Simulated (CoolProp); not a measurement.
A simple Rankine cycle with acetone: condensing at 291.15 K, boiler at 2.9 MPa, turbine inlet 516.3 K, turbine efficiency 0.65, pump efficiency 0.6, no recuperator. Each further row changes one setting.

Computed with CoolProp (reference Helmholtz-energy equation of state, Lemmon 2006). It is a short technical equation, of lower accuracy than the large ones.

```
case                             thermal efficiency (%)  net work (kJ/kg)  heat in (kJ/kg)  turbine exit temperature (K)  volume ratio over the turbine
-------------------------------  ----------------------  ----------------  ---------------  ----------------------------  -----------------------------
as stated                                           [?]               161              824                         376.2                            127
turbine inlet 536.3 K                              19.9               [?]              873                         399.8                            123
condensing temperature 283.15 K                    20.5               172              841                         368.9                            182
boiler pressure 2.03 MPa                           18.9               161              852                         394.4                            [?]
turbine efficiency 0.55                             [?]               136              824                         392.8                            133
```

Q: Some entries are withheld; supply them.

A: 
- as stated, thermal efficiency (%): 19.6
- turbine inlet 536.3 K, net work (kJ/kg): 174
- boiler pressure 2.03 MPa, volume ratio over the turbine: 83.2
- turbine efficiency 0.55, thermal efficiency (%): 16.5
